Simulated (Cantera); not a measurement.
A Cantera script and its output.

```python
import numpy as np
import cantera as ct

gas = ct.Solution("gri30.yaml")
gas.TPX = 673, 65000, {'CH3OH': 1, 'O2': 1.07, 'N2': 3.64}
flame = ct.FreeFlame(gas, width=0.054)
flame.set_refine_criteria(ratio=3, slope=0.08, curve=0.16)
flame.transport_model = "mixture-averaged"
flame.solve(loglevel=0, auto=True)
z, T = flame.grid, flame.T
thick = (T[-1] - T[0]) / np.gradient(T, z).max()
show = ['CH3OH', 'O2', 'CH2CO', 'H2O2', 'HCO', 'OH']
print(f"laminar burning velocity  {flame.velocity[0] * 100:.3f} cm/s")
print(f"burnt temperature         {T[-1]:.1f} K")
print(f"thermal thickness         {thick * 1e3:.4f} mm")
print(f"grid points               {len(z)}")
z0 = z[flame.heat_release_rate.argmax()]
print(f"{'z/mm':>9s}{'T/K':>9s}{'u/(m/s)':>9s}" + "".join(f"{s:>11s}" for s in show))
rows = []
for k in (-3, -2, -1.5, -1, -0.5, -0.25, 0, 0.25, 0.5, 1, 2, 4, 8):
    zz = z0 + k * thick
    rows.append([k * thick, np.interp(zz, z, T), np.interp(zz, z, flame.velocity),
                 *(np.interp(zz, z, flame.X[gas.species_index(s)]) for s in show)])
    print(f"{rows[-1][0] * 1e3:9.3f}{rows[-1][1]:9.1f}{rows[-1][2]:9.3f}" + "".join(f"{x:11.3e}" for x in rows[-1][3:]))
```

Result:

```
laminar burning velocity  219.168 cm/s
burnt temperature         2338.7 K
thermal thickness         0.2944 mm
grid points               141
     z/mm      T/K  u/(m/s)      CH3OH         O2      CH2CO       H2O2        HCO         OH
   -0.883    673.3    2.202  1.743e-01  1.865e-01  2.705e-10  8.848e-07  2.436e-16  3.428e-15
   -0.589    675.9    2.227  1.729e-01  1.848e-01  4.512e-09  9.029e-06  2.996e-14  3.019e-13
   -0.442    685.4    2.279  1.708e-01  1.823e-01  2.892e-08  3.898e-05  7.743e-13  7.949e-12
   -0.294    745.2    2.528  1.635e-01  1.743e-01  3.277e-07  2.366e-04  1.431e-10  1.952e-09
   -0.147   1068.1    3.806  1.241e-01  1.410e-01  4.278e-06  1.371e-03  9.801e-07  3.574e-06
   -0.074   1430.5    5.327  6.958e-02  1.032e-01  1.271e-05  1.783e-03  9.872e-05  1.821e-04
    0.000   1800.8    7.014  1.321e-02  6.437e-02  2.620e-05  1.964e-04  6.423e-04  1.829e-03
    0.074   1947.9    7.691  4.191e-04  3.905e-02  1.107e-05  2.986e-06  1.692e-04  4.987e-03
    0.147   1985.5    7.833  3.504e-06  2.282e-02  1.475e-06  2.515e-07  7.406e-06  7.960e-03
    0.294   2021.5    7.933  3.432e-09  9.963e-03  1.457e-08  1.982e-07  3.489e-07  1.021e-02
    0.589   2060.1    8.032  4.303e-12  5.882e-03  1.412e-11  1.630e-07  2.356e-07  1.040e-02
    1.178   2106.3    8.176  2.501e-15  4.559e-03  3.058e-15  1.302e-07  1.942e-07  9.875e-03
    2.355   2163.8    8.364  1.981e-15  3.369e-03  9.098e-17  9.844e-08  1.513e-07  8.924e-03
```

Model: GRI-Mech 3.0 (53 species, 325 reactions), integrated in Cantera. GRI-Mech 3.0 was tuned for natural gas; its chemistry of methanol as a main component is partial and can be far from experiment. Burning velocities carry a grid error of a few per cent, more on coarse grids.
